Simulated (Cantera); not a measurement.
What does this Cantera script print?

```python
import numpy as np
import cantera as ct

gas_names = """
    F FO FO2 F2 F2O FS2F,fluorodisu H HF HNO HNO2 HNO3 HOF HO2 HSO3F H2 H2F2 H2O H2O2 H2S H2SO4 H3F3
    H4F4 H5F5 H6F6 H7F7 N NF NF2 NF3 NH NH2 NH3 NH2OH NO NO2 NO3 N2 N2H2 N2H4 N2O O OH O2 O3 S SF SF2
    SF3 SF4 SF5 SF6 SH SN SO SOF2 SO2 SO2F2 SO3 S2 S2F2,thiothiony S2O S8
""".split()
cond_names = """
    H2O(s) H2O(L) H2SO4(L) S(cr1) S(cr2) S(L)
""".split()


def load(file, names, dense=False):
    # The tables refer to 1 bar. Condensed volumes are neglected.
    table = {s.name: s for s in ct.Species.list_from_file(file)}
    out = []
    for n in names:
        d = dict(table[n].input_data)
        d["thermo"] = dict(d["thermo"], **{"reference-pressure": 1e5})
        if dense:
            d["equation-of-state"] = {"model": "constant-volume", "density": "1e6 g/cm^3"}
        out.append(ct.Species.from_dict(d))
    return out


gas = ct.Solution(thermo="ideal-gas", species=load("nasa_gas.yaml", gas_names))
cond = {s.name: ct.Solution(thermo="fixed-stoichiometry", species=[s], name=s.name)
        for s in load("nasa_condensed.yaml", cond_names, dense=True)}
atoms = {
    'NF3': {'N': 1, 'F': 3},
    'H2O': {'H': 2, 'O': 1},
    'N2': {'N': 2},
    'SO2': {'S': 1, 'O': 2},
}
top_T = {}  # K; cautious upper limits of use, not melting points


def equilibrate(T, P, feed):
    n = {}
    for name, mol in feed.items():
        for a, k in atoms[name].items():
            n[a] = n.get(a, 0.0) + k * mol
    gas.TPX = T, P, n
    mass = sum(n.values()) * gas.mean_molecular_weight
    gas.equilibrate("TP")
    valid = [c for c in cond.values() if c.min_temp <= T <= top_T.get(c.name, c.max_temp)]
    mix = ct.Mixture([(gas, mass / gas.mean_molecular_weight)] + [(c, 0.0) for c in valid])
    mix.T, mix.P = T, P
    mix.equilibrate("TP", solver="vcs", rtol=1e-11, max_steps=5000)
    return mix


results = []
feed = {'NF3': 1, 'H2O': 2.8, 'N2': 0.39, 'SO2': 0.013}  # mol
P = 1000  # Pa
for T in [798, 948, 1098, 1248, 1398, 1548, 1698, 1848, 1998, 2148, 2298, 2448]:
    mix = equilibrate(T, P, feed)
    results.append((T, P, feed, dict(zip(mix.species_names, mix.species_moles))))
    x = sorted(zip(gas.X, gas.species_names), reverse=True)
    print(f"T = {T:g} K  P = {P:g} Pa  gas = {mix.phase_moles(0):.4g} mol")
    print("   x: " + "  ".join(f"{s} {v:.3e}" for v, s in x if v > 1e-06))
    print("   condensed (mol): " + ("  ".join(f"{mix.phase(i).name} {mix.phase_moles(i):.4g}"
          for i in range(1, mix.n_phases) if mix.phase_moles(i) > 1e-12) or "none"))
```

Result:

```
T = 798 K  P = 1000 Pa  gas = 5.949 mol
   x: HF 5.043e-01  H2O 2.185e-01  N2 1.496e-01  O2 1.255e-01  SO3 1.221e-03  SO2 9.639e-04
   condensed (mol): none
T = 948 K  P = 1000 Pa  gas = 5.952 mol
   x: HF 5.040e-01  H2O 2.184e-01  N2 1.495e-01  O2 1.259e-01  SO2 1.946e-03  SO3 2.377e-04  NO 5.772e-06
   condensed (mol): none
T = 1098 K  P = 1000 Pa  gas = 5.953 mol
   x: HF 5.040e-01  H2O 2.184e-01  N2 1.495e-01  O2 1.260e-01  SO2 2.136e-03  SO3 4.810e-05  NO 2.816e-05  OH 2.707e-06
   condensed (mol): none
T = 1248 K  P = 1000 Pa  gas = 5.953 mol
   x: HF 5.039e-01  H2O 2.184e-01  N2 1.495e-01  O2 1.259e-01  SO2 2.170e-03  NO 9.383e-05  OH 2.305e-05  SO3 1.364e-05
   condensed (mol): none
T = 1398 K  P = 1000 Pa  gas = 5.953 mol
   x: HF 5.039e-01  H2O 2.183e-01  N2 1.494e-01  O2 1.258e-01  SO2 2.179e-03  NO 2.415e-04  OH 1.240e-04  SO3 5.057e-06  O 3.254e-06  H2 2.697e-06
   condensed (mol): none
T = 1548 K  P = 1000 Pa  gas = 5.954 mol
   x: HF 5.039e-01  H2O 2.181e-01  N2 1.492e-01  O2 1.256e-01  SO2 2.181e-03  NO 5.170e-04  OH 4.817e-04  O 2.704e-05  H2 2.169e-05  SO3 2.279e-06  H 1.434e-06  F 1.280e-06
   condensed (mol): none
T = 1698 K  P = 1000 Pa  gas = 5.956 mol
   x: HF 5.037e-01  H2O 2.174e-01  N2 1.489e-01  O2 1.251e-01  SO2 2.181e-03  OH 1.469e-03  NO 9.658e-04  O 1.548e-04  H2 1.210e-04  H 1.590e-05  F 6.423e-06  SO3 1.185e-06
   condensed (mol): none
T = 1848 K  P = 1000 Pa  gas = 5.963 mol
   x: HF 5.031e-01  H2O 2.156e-01  N2 1.485e-01  O2 1.240e-01  OH 3.724e-03  SO2 2.177e-03  NO 1.625e-03  O 6.669e-04  H2 5.099e-04  H 1.197e-04  F 2.490e-05  SO 2.067e-06
   condensed (mol): none
T = 1998 K  P = 1000 Pa  gas = 5.98 mol
   x: HF 5.016e-01  H2O 2.113e-01  N2 1.476e-01  O2 1.220e-01  OH 8.134e-03  NO 2.512e-03  O 2.301e-03  SO2 2.164e-03  H2 1.719e-03  H 6.651e-04  F 7.913e-05  SO 9.038e-06
   condensed (mol): none
T = 2148 K  P = 1000 Pa  gas = 6.024 mol
   x: HF 4.978e-01  H2O 2.018e-01  N2 1.459e-01  O2 1.185e-01  OH 1.564e-02  O 6.638e-03  H2 4.794e-03  NO 3.617e-03  H 2.886e-03  SO2 2.125e-03  F 2.156e-04  SO 3.196e-05  HO2 1.451e-06
   condensed (mol): none
T = 2298 K  P = 1000 Pa  gas = 6.126 mol
   x: HF 4.892e-01  H2O 1.829e-01  N2 1.428e-01  O2 1.131e-01  OH 2.666e-02  O 1.651e-02  H2 1.116e-02  H 1.012e-02  NO 4.882e-03  SO2 2.027e-03  F 5.232e-04  SO 9.386e-05  HO2 2.181e-06  S 1.209e-06
   condensed (mol): none
T = 2448 K  P = 1000 Pa  gas = 6.339 mol
   x: HF 4.721e-01  H2O 1.499e-01  N2 1.373e-01  O2 1.049e-01  OH 3.988e-02  O 3.613e-02  H 2.904e-02  H2 2.128e-02  NO 6.180e-03  SO2 1.814e-03  F 1.172e-03  SO 2.292e-04  S 7.469e-06  HO2 2.876e-06
   condensed (mol): none
```

Cantera equilibrium calculation (NASA polynomials, part measured and part estimated; ideal gas, pure solids and liquids).
